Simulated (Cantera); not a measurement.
What does this Cantera script print?

```python
import numpy as np
import cantera as ct

gas_names = """
    Fe FeO O O2 O3 S SO SO2 SO3 S2 S2O S8
""".split()
cond_names = """
    Fe(a) Fe(c) Fe(d) Fe(L) FeO(s) FeO(L) FeS(a) FeS(b) FeS(c) FeS(L) FeSO4(s) FeS2(s) Fe2O3(s)
    Fe2S3O12(s) Fe3O4(s) S(cr1) S(cr2) S(L)
""".split()


# ... load() reads the species with a 1 bar reference pressure and builds the phases ...
atoms = {
    'FeS2': {'Fe': 1, 'S': 2},
    'O2': {'O': 2},
}
top_T = {'FeSO4(s)': 950, 'FeS2(s)': 1010, 'Fe2O3(s)': 1830, 'Fe2S3O12(s)': 1100, 'Fe3O4(s)': 1870}  # K; cautious upper limits of use, not melting points


# ... equilibrate(T, P, feed) seeds the gas with the atoms and calls Mixture.equilibrate('TP', solver="vcs", rtol=1e-11, max_steps=5000) ...
results = []
P = 100000  # Pa
for T in [848, 898, 948, 998, 1048, 1098, 1148, 1198, 1248, 1298, 1348, 1398, 1448, 1498]:
    for m in [0.23, 0.33, 0.48, 0.69, 0.99, 1.4, 2.1, 3, 4.3, 6.1, 8.8]:
        feed = {'FeS2': 1, 'O2': m}  # mol
        mix = equilibrate(T, P, feed)
        results.append((T, P, feed, dict(zip(mix.species_names, mix.species_moles))))

for T, P, feed, n in results:
    print(f"{T:7g} {feed['O2']:10.4g}  " + (" + ".join(c for c in cond_names if n.get(c, 0) > 1e-12) or "gas only"))
```

It prints:

```
    848       0.23  FeS2(s) + Fe3O4(s)
    848       0.33  FeS2(s) + Fe3O4(s)
    848       0.48  FeS2(s) + Fe3O4(s)
    848       0.69  FeS2(s) + Fe3O4(s)
    848       0.99  FeS2(s) + Fe3O4(s)
    848        1.4  FeS2(s) + Fe3O4(s)
    848        2.1  FeS2(s) + Fe3O4(s)
    848          3  FeSO4(s) + Fe2O3(s)
    848        4.3  Fe2S3O12(s)
    848        6.1  Fe2S3O12(s)
    848        8.8  Fe2S3O12(s)
    898       0.23  FeS2(s) + Fe3O4(s)
    898       0.33  FeS2(s) + Fe3O4(s)
    898       0.48  FeS2(s) + Fe3O4(s)
    898       0.69  FeS2(s) + Fe3O4(s)
    898       0.99  FeS2(s) + Fe3O4(s)
    898        1.4  FeS2(s) + Fe3O4(s)
    898        2.1  FeS2(s) + Fe3O4(s)
    898          3  FeSO4(s) + Fe2O3(s)
    898        4.3  Fe2S3O12(s)
    898        6.1  Fe2S3O12(s)
    898        8.8  Fe2S3O12(s)
    948       0.23  FeS(c) + FeS2(s)
    948       0.33  FeS(c) + FeS2(s)
    948       0.48  FeS(c) + FeS2(s)
    948       0.69  FeS(c) + FeS2(s)
    948       0.99  FeS(c) + Fe3O4(s)
    948        1.4  FeS(c) + Fe3O4(s)
    948        2.1  FeS(c) + Fe3O4(s)
    948          3  Fe2O3(s) + Fe2S3O12(s)
    948        4.3  Fe2S3O12(s)
    948        6.1  Fe2S3O12(s)
    948        8.8  Fe2O3(s) + Fe2S3O12(s)
    998       0.23  FeS(c) + FeS2(s)
    998       0.33  FeS(c) + FeS2(s)
    998       0.48  FeS(c)
    998       0.69  FeS(c)
    998       0.99  FeS(c) + Fe3O4(s)
    998        1.4  FeS(c) + Fe3O4(s)
    998        2.1  FeS(c) + Fe3O4(s)
    998          3  Fe2O3(s)
    998        4.3  Fe2O3(s) + Fe2S3O12(s)
    998        6.1  Fe2O3(s)
    998        8.8  Fe2O3(s)
   1048       0.23  FeS(c)
   1048       0.33  FeS(c)
   1048       0.48  FeS(c)
   1048       0.69  FeS(c)
   1048       0.99  FeS(c) + Fe3O4(s)
   1048        1.4  FeS(c) + Fe3O4(s)
   1048        2.1  FeS(c) + Fe3O4(s)
   1048          3  Fe2O3(s)
   1048        4.3  Fe2O3(s)
   1048        6.1  Fe2O3(s)
   1048        8.8  Fe2O3(s)
   1098       0.23  FeS(c)
   1098       0.33  FeS(c)
   1098       0.48  FeS(c)
   1098       0.69  FeS(c)
   1098       0.99  FeS(c) + Fe3O4(s)
   1098        1.4  FeS(c) + Fe3O4(s)
   1098        2.1  FeS(c) + Fe3O4(s)
   1098          3  Fe2O3(s)
   1098        4.3  Fe2O3(s)
   1098        6.1  Fe2O3(s)
   1098        8.8  Fe2O3(s)
   1148       0.23  FeS(c)
   1148       0.33  FeS(c)
   1148       0.48  FeS(c)
   1148       0.69  FeS(c)
   1148       0.99  FeS(c) + Fe3O4(s)
   1148        1.4  FeS(c) + Fe3O4(s)
   1148        2.1  FeS(c) + Fe3O4(s)
   1148          3  Fe2O3(s)
   1148        4.3  Fe2O3(s)
   1148        6.1  Fe2O3(s)
   1148        8.8  Fe2O3(s)
   1198       0.23  FeS(c)
   1198       0.33  FeS(c)
   1198       0.48  FeS(c)
   1198       0.69  FeS(c)
   1198       0.99  FeS(c) + Fe3O4(s)
   1198        1.4  FeS(c) + Fe3O4(s)
   1198        2.1  FeS(c) + Fe3O4(s)
   1198          3  Fe2O3(s)
   1198        4.3  Fe2O3(s)
   1198        6.1  Fe2O3(s)
   1198        8.8  Fe2O3(s)
   1248       0.23  FeS(c)
   1248       0.33  FeS(c)
   1248       0.48  FeS(c)
   1248       0.69  FeS(c)
   1248       0.99  FeS(c) + Fe3O4(s)
   1248        1.4  FeS(c) + Fe3O4(s)
   1248        2.1  FeS(c) + Fe3O4(s)
   1248          3  Fe2O3(s)
   1248        4.3  Fe2O3(s)
   1248        6.1  Fe2O3(s)
   1248        8.8  Fe2O3(s)
   1298       0.23  FeS(c)
   1298       0.33  FeS(c)
   1298       0.48  FeS(c)
   1298       0.69  FeS(c)
   1298       0.99  FeS(c) + Fe3O4(s)
   1298        1.4  FeS(c) + Fe3O4(s)
   1298        2.1  FeS(c) + Fe3O4(s)
   1298          3  Fe2O3(s)
   1298        4.3  Fe2O3(s)
   1298        6.1  Fe2O3(s)
   1298        8.8  Fe2O3(s)
   1348       0.23  FeS(c)
   1348       0.33  FeS(c)
   1348       0.48  FeS(c)
   1348       0.69  FeS(c)
   1348       0.99  FeS(c) + Fe3O4(s)
   1348        1.4  FeS(c) + Fe3O4(s)
   1348        2.1  FeS(c) + Fe3O4(s)
   1348          3  Fe2O3(s)
   1348        4.3  Fe2O3(s)
   1348        6.1  Fe2O3(s)
   1348        8.8  Fe2O3(s)
   1398       0.23  FeS(c)
   1398       0.33  FeS(c)
   1398       0.48  FeS(c)
   1398       0.69  FeS(c)
   1398       0.99  FeS(c) + Fe3O4(s)
   1398        1.4  FeS(c) + Fe3O4(s)
   1398        2.1  FeS(c) + Fe3O4(s)
   1398          3  Fe2O3(s)
   1398        4.3  Fe2O3(s)
   1398        6.1  Fe2O3(s)
   1398        8.8  Fe2O3(s)
   1448       0.23  FeS(c)
   1448       0.33  FeS(c)
   1448       0.48  FeS(c)
   1448       0.69  FeS(c)
   1448       0.99  FeO(s) + FeS(c)
   1448        1.4  FeO(s) + FeS(c)
   1448        2.1  FeO(s) + FeS(c)
   1448          3  Fe2O3(s)
   1448        4.3  Fe2O3(s)
   1448        6.1  Fe2O3(s)
   1448        8.8  Fe2O3(s)
   1498       0.23  FeS(L)
   1498       0.33  FeS(L)
   1498       0.48  FeS(L)
   1498       0.69  FeS(L)
   1498       0.99  FeO(s) + FeS(L)
   1498        1.4  FeO(s) + FeS(L)
   1498        2.1  FeO(s)
   1498          3  Fe2O3(s)
   1498        4.3  Fe2O3(s)
   1498        6.1  Fe2O3(s)
   1498        8.8  Fe2O3(s)
```

Method: chemical equilibrium by Gibbs-energy minimisation in Cantera with the NASA 1993 tables (ideal gas, pure condensed phases). Metal and sulfide melt together well below either melting point, which pure phases cannot show. Mutual solubility and eutectic melting of coexisting phases are not modelled. The tables' stoichiometric FeO is somewhat more stable than real wüstite, so its field is too wide. FeO, FeS: taken at fixed stoichiometry.
